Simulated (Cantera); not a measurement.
What does this Cantera script print?

```python
import numpy as np
import cantera as ct

gas_names = """
    NO2 N2 N
""".split()
cond_names = """
    V(cr) V(L) VN(s) VO(s) VO(L) V2O3(s) V2O3(L) V2O5(s) V2O5(L)
""".split()


def load(file, names, dense=False):
    # The tables refer to 1 bar. Condensed volumes are neglected.
    table = {s.name: s for s in ct.Species.list_from_file(file)}
    out = []
    for n in names:
        d = dict(table[n].input_data)
        d["thermo"] = dict(d["thermo"], **{"reference-pressure": 1e5})
        if dense:
            d["equation-of-state"] = {"model": "constant-volume", "density": "1e6 g/cm^3"}
        out.append(ct.Species.from_dict(d))
    return out


species = {s.name: s for s in load("nasa_gas.yaml", gas_names) + load("nasa_condensed.yaml", cond_names)}
# Each term lists the table entries of one substance; the one whose range holds T is used.
reactions = {
    '3 V + NO2(g) = VN + 2 VO':
        [(-3, ['V(cr)', 'V(L)']), (-1, ['NO2']), (1, ['VN(s)']), (2, ['VO(s)', 'VO(L)'])],
    '2 V2O3 + 2 NO2(g) = N2(g) + 2 V2O5':
        [(-2, ['V2O3(s)', 'V2O3(L)']), (-2, ['NO2']), (1, ['N2']), (2, ['V2O5(s)', 'V2O5(L)'])],
    '2 VO + 3 N(g) = NO2(g) + 2 VN':
        [(-2, ['VO(s)', 'VO(L)']), (-3, ['N']), (1, ['NO2']), (2, ['VN(s)'])],
}


def pick(names, T):
    return next(species[n] for n in names if species[n].thermo.min_temp <= T <= species[n].thermo.max_temp)


results = []
for label, terms in reactions.items():
    print(label)
    print("     T/K   dH/kJ  dS/(J/K)   dG/kJ   log10 K")
    for T in [1373, 1473, 1573, 1673, 1773]:
        used = [(nu, pick(names, T)) for nu, names in terms]
        dH = sum(nu * s.thermo.h(T) for nu, s in used) / 1e6
        dS = sum(nu * s.thermo.s(T) for nu, s in used) / 1e3
        dG = dH - T * dS / 1e3
        logK = -dG * 1e6 / (ct.gas_constant * T * np.log(10))
        results.append((label, T, dH, dS, dG, logK, [s.name for _, s in used]))
        print(f"{T:8g} {dH:8.1f} {dS:8.1f} {dG:8.1f} {logK:8.2f}")
```

It prints:

```
3 V + NO2(g) = VN + 2 VO
     T/K   dH/kJ  dS/(J/K)   dG/kJ   log10 K
    1373  -1083.8   -170.3   -850.0    32.34
    1473  -1080.3   -167.9   -833.1    29.54
    1573  -1076.8   -165.6   -816.4    27.11
    1673  -1073.3   -163.4   -799.9    24.98
    1773  -1069.7   -161.3   -783.7    23.09
2 V2O3 + 2 NO2(g) = N2(g) + 2 V2O5
     T/K   dH/kJ  dS/(J/K)   dG/kJ   log10 K
    1373   -582.2    -59.4   -500.8    19.05
    1473   -581.9    -59.1   -494.8    17.55
    1573   -582.3    -59.3   -488.9    16.24
    1673   -583.3    -60.0   -482.9    15.08
    1773   -585.1    -61.0   -476.9    14.05
2 VO + 3 N(g) = NO2(g) + 2 VN
     T/K   dH/kJ  dS/(J/K)   dG/kJ   log10 K
    1373   -982.8   -266.4   -617.0    23.47
    1473   -985.2   -268.1   -590.3    20.93
    1573   -987.7   -269.8   -563.4    18.71
    1673   -990.2   -271.3   -536.3    16.74
    1773   -992.8   -272.8   -509.1    15.00
```

Standard-state values (1 bar) from the NASA 1993 polynomials, evaluated with Cantera. VN, VO: taken at fixed stoichiometry. Condensed species are held in their standard states even where they would react or evaporate.
